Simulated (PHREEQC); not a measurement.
Part of a PHREEQC output (ion-association model, phreeqc.dat) (species under 1e-09 mol/kgw left out):

```
Initial solution 1.

-----------------------------Solution composition------------------------------

	Elements           Molality       Moles

	Br                4.200e-02   4.200e-02
	C(4)              3.352e-03   3.352e-03  Equilibrium with CO2(g)
	Cl                8.400e-02   8.400e-02
	Mn(2)             4.200e-02   4.200e-02
	Na                4.200e-02   4.200e-02

----------------------------Description of solution----------------------------

                                       pH  =   4.227      Charge balance
                                       pe  =   4.000
    Specific Conductance (µS/cm,  25°C)  = 11665
                        Density (g/cm³)  =   1.00486
                               Volume (L)  =   1.00488
                        Activity of water  =   0.996
                 Ionic strength (mol/kgw)  =   1.594e-01
                       Mass of water (kg)  =   1.000e+00
                 Total alkalinity (eq/kg)  =   2.108e-14
                       Total CO2 (mol/kg)  =   3.352e-03
                       Temperature (°C)  =  25.00
                  Electrical balance (eq)  =   2.989e-12
 Percent error, 100*(Cat-|An|)/(Cat+|An|)  =   0.00
                               Iterations  =  12
                                  Total H  = 1.110126e+02
                                  Total O  = 5.551299e+01

----------------------------Distribution of species----------------------------

                                               Log       Log       Log    mole V
   Species          Molality    Activity  Molality  Activity     Gamma  cm³/mol

   H+              7.358e-05   5.934e-05    -4.133    -4.227    -0.093      0.00
   H2O             5.551e+01   9.964e-01     1.744    -0.002     0.000     18.07
Br            4.200e-02
   Br-             4.200e-02   3.000e-02    -1.377    -1.523    -0.146     24.89
C(4)          3.352e-03
   CO2             3.278e-03   3.401e-03    -2.484    -2.468     0.016     34.43
   MnHCO3+         3.967e-05   2.989e-05    -4.402    -4.525    -0.123     (0)
   HCO3-           3.342e-05   2.540e-05    -4.476    -4.595    -0.119     25.40
   NaHCO3          4.391e-07   4.555e-07    -6.357    -6.342     0.016      1.80
   (CO2)2          2.046e-07   2.123e-07    -6.689    -6.673     0.016     68.87
   MnCO3           2.029e-08   2.105e-08    -7.693    -7.677     0.016     (0)
Cl            8.400e-02
   Cl-             7.967e-02   5.835e-02    -1.099    -1.234    -0.135     18.41
   MnCl+           4.166e-03   3.139e-03    -2.380    -2.503    -0.123     -2.89
   MnCl2           7.707e-05   7.995e-05    -4.113    -4.097     0.016     85.89
   MnCl3-          1.706e-06   1.285e-06    -5.768    -5.891    -0.123     44.09
Mn(2)         4.200e-02
   Mn+2            3.772e-02   1.320e-02    -1.423    -1.879    -0.456    -17.75
   MnCl+           4.166e-03   3.139e-03    -2.380    -2.503    -0.123     -2.89
   MnCl2           7.707e-05   7.995e-05    -4.113    -4.097     0.016     85.89
   MnHCO3+         3.967e-05   2.989e-05    -4.402    -4.525    -0.123     (0)
   MnCl3-          1.706e-06   1.285e-06    -5.768    -5.891    -0.123     44.09
   MnCO3           2.029e-08   2.105e-08    -7.693    -7.677     0.016     (0)
   MnOH+           7.564e-09   5.699e-09    -8.121    -8.244    -0.123     (0)
Na            4.200e-02
   Na+             4.200e-02   3.189e-02    -1.377    -1.496    -0.120     -0.99
   NaHCO3          4.391e-07   4.555e-07    -6.357    -6.342     0.016      1.80

------------------------------Saturation indices-------------------------------

  Phase               SI** log IAP   log K(298 K,   1 atm)

  CO2(g)           -1.00     -2.47   -1.47  CO2	 Pressure   0.1 atm, phi 0.999
  H2(g)           -16.50    -19.60   -3.10  H2
  H2O(g)           -1.50     -0.00    1.50  H2O
  Halite           -4.30     -2.73    1.57  NaCl
  Hausmannite     -24.86     36.17   61.03  Mn3O4
  Manganite       -10.54     14.80   25.34  MnOOH
  O2(g)           -50.28    -53.18   -2.89  O2
  Pyrochroite      -8.63      6.57   15.20  Mn(OH)2
  Pyrolusite      -18.36     23.02   41.38  MnO2:H2O
  Rhodochrosite    -1.45    -12.58  -11.13  MnCO3

**For a gas, SI = log10(fugacity). Fugacity = pressure * phi / 1 atm.
  For ideal gases, phi = 1.
```

Question: What share of the C does its main species hold, and what mean charge does dissolved C carry?

Answer: CO2 holds 98 % of the C; over all its species the charge per C is 0.00.

No solid was allowed to form. Complexes and solids missing from the database can't appear. Rows of some solids may be left out of the saturation table. The pe isn't typed and stays at its default of 4, so the indices of metals, sulfur and redox gases mean little.
